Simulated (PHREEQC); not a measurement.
A made-up water analysis in mmol/kgw, 20 °C, pH 3.86, pe 10.7:

```csv
constituent,mmol/kgw
Na,1.47
K,6.11e-05
Ca,0.224
Mg,1.64
Cl,0.994
S(6),2.21
Ba,0.00134
Sr,0.0827
Zn,0.00306
```

Valence states are taken as typed.

The numbers come from PHREEQC with the ion-association model, phreeqc.dat.

This is a speciation only: nothing precipitates in the calculation.

Order these S species by the share of S that they hold, largest first: MgSO4, SrSO4, HSO4-, SO4-2, CaSO4.

SO4-2 (85 %), MgSO4 (12 %), CaSO4 (1.3 %), HSO4- (0.78 %), SrSO4 (0.53 %)

The pH is 3.86 and the ionic strength 0.00839 mol/kgw. Examples of supersaturated solids here: Barite. Others may be too.
